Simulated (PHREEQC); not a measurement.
PHREEQC input (Pitzer model, pitzer.dat):

```
SOLUTION 1
  temp 25
  units mol/kgw
  pH 7 charge
  S(6) 2.9
END
```

Output:

```
Initial solution 1.

-----------------------------Solution composition------------------------------

	Elements           Molality       Moles

	S(6)              2.900e+00   2.900e+00

----------------------------Description of solution----------------------------

                                       pH  =  -1.071      Charge balance
                                       pe  =   4.000
    Specific Conductance (µS/cm,  25°C)  = 554036
                        Density (g/cm³)  =   1.15462
                               Volume (L)  =   1.11243
                        Activity of water  =   0.858
                 Ionic strength (mol/kgw)  =   4.264e+00
                       Mass of water (kg)  =   1.000e+00
                 Total alkalinity (eq/kg)  =  -5.800e+00
                       Temperature (°C)  =  25.00
                  Electrical balance (eq)  =  -6.823e-09
 Percent error, 100*(Cat-|An|)/(Cat+|An|)  =  -0.00
                               Iterations  =  26
                         Gamma iterations  =   6
                      Osmotic coefficient  =   1.31164
                         Density of water  =   0.99704
                                  Total H  = 1.168124e+02
                                  Total O  = 6.710622e+01

----------------------------Distribution of species----------------------------

                                                    MacInnes  MacInnes
                                MacInnes       Log       Log       Log    mole V
   Species          Molality    Activity  Molality  Activity     Gamma  cm³/mol

   H+              3.582e+00   1.177e+01     0.554     1.071     0.517      0.00
   OH-             6.572e-15   7.378e-16   -14.182   -15.132    -0.950      2.46
   H2O             5.551e+01   8.580e-01     1.744    -0.067     0.000     18.07
S(6)          2.900e+00
   HSO4-           2.218e+00   1.707e+00     0.346     0.232    -0.114     41.83
   SO4-2           6.820e-01   1.523e-03    -0.166    -2.817    -2.651     24.47

------------------------------Saturation indices-------------------------------

  Phase               SI** log IAP   log K(298 K,   1 atm)

  H2O(g)           -1.57     -0.07    1.50  H2O

**For a gas, SI = log10(fugacity). Fugacity = pressure * phi / 1 atm.
  For ideal gases, phi = 1.
```

No solid was allowed to form. Complexes and solids missing from the database can't appear. In brines, pH and single-ion activities rest on the MacInnes convention. Rows of some solids may be left out of the saturation table. The pe isn't typed and stays at its default of 4, so the indices of metals, sulfur and redox gases mean little.
